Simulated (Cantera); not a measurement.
Source: NASA polynomial tables (part measured, part estimated), evaluated in Cantera. Values are per mole of reaction as written; species without (g) are pure solids or liquids, kept so even where they would boil at 1 bar.

**Question.** Between 500 and 1400 K, where is each reaction favourable under standard conditions?
- 2 KOH ⇌ 2 K(g) + 2 O(g) + H2(g)

**Answer.** 
- 2 KOH ⇌ 2 K(g) + 2 O(g) + H2(g): ΔG° is 1219 kJ at 500 K and 745 kJ at 1400 K; it stays positive (K < 1). ΔH° is 1444 kJ and ΔS° 499 J/K at 1400 K.
